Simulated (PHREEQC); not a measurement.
PHREEQC input (ion-association model, wateq4f.dat):

```
SOLUTION 1
  temp 20
  units mol/kgw
  pH 7 charge
  F 0.0066
  N(-3) 0.001
END
```

Output (species under 1e-08 mol/kgw left out):

```
Initial solution 1.

-----------------------------Solution composition------------------------------

	Elements           Molality       Moles

	F                 6.600e-03   6.600e-03
	N(-3)             1.000e-03   1.000e-03

----------------------------Description of solution----------------------------

                                       pH  =   2.877      Charge balance
                                       pe  =   4.000
                        Activity of water  =   1.000
                 Ionic strength (mol/kgw)  =   2.395e-03
                       Mass of water (kg)  =   1.000e+00
                 Total alkalinity (eq/kg)  =  -5.600e-03
                       Temperature (°C)  =  20.00
                  Electrical balance (eq)  =  -3.933e-16
 Percent error, 100*(Cat-|An|)/(Cat+|An|)  =  -0.00
                               Iterations  =   7
                                  Total H  = 1.110220e+02
                                  Total O  = 5.550622e+01

----------------------------Distribution of species----------------------------

                                               Log       Log       Log    mole V
   Species          Molality    Activity  Molality  Activity     Gamma  cm³/mol

   H+              1.395e-03   1.327e-03    -2.856    -2.877    -0.022      0.00
   H2O             5.551e+01   9.998e-01     1.744    -0.000     0.000     18.05
F             6.600e-03
   HF              4.067e-03   4.069e-03    -2.391    -2.390     0.000     (0)
   F-              2.359e-03   2.235e-03    -2.627    -2.651    -0.023     (0)
   H2F2            5.154e-05   5.157e-05    -4.288    -4.288     0.000     (0)
   HF2-            3.532e-05   3.347e-05    -4.452    -4.475    -0.023     (0)
N(-3)         1.000e-03
   NH4+            1.000e-03   9.479e-04    -3.000    -3.023    -0.023     (0)

------------------------------Saturation indices-------------------------------

  Phase               SI** log IAP   log K(293 K,   1 atm)

  H2(g)           -13.75    -16.88   -3.13  H2
  H2O(g)           -1.64     -0.00    1.64  H2O
  NH3(g)          -11.42     -9.55    1.87  NH3
  O2(g)           -57.40    -60.26   -2.85  O2

**For a gas, SI = log10(fugacity). Fugacity = pressure * phi / 1 atm.
  For ideal gases, phi = 1.
```

This is a speciation only: nothing precipitates in the calculation. Complexes and solids missing from the database can't appear. Rows of some solids may be left out of the saturation table. The pe isn't typed and stays at its default of 4, so the indices of metals, sulfur and redox gases mean little.
